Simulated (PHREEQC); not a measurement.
Make-up at 85 °C: 0.29 mmol/kgw K2HPO4 and 18 mmol/kgw KCl. It is in equilibrium with CO2 at log p = -3.4 (atm). Otherwise closed; pH follows from the charge balance.

The numbers come from PHREEQC with the ion-association model, wateq4f.dat.

This is a speciation only: nothing precipitates in the calculation.

### Question
Order these C species by the share of C that they hold, largest first: HCO3-, CO3-2, CO2.

### Answer
HCO3- (92 %), CO2 (7.4 %), CO3-2 (0.26 %)

### Question
Order these P species by the share of P that they hold, largest first: KHPO4-, H2PO4-, HPO4-2.

### Answer
HPO4-2 (75 %), H2PO4- (24 %), KHPO4- (1.5 %)

The pH is 7.39 and the ionic strength 0.0188 mol/kgw. H3PO4, which wateq4f.dat lacks, is added to it with the constant of phreeqc.dat. At this temperature some constants are extrapolated from 25 °C, and those without enthalpy data are left unchanged.
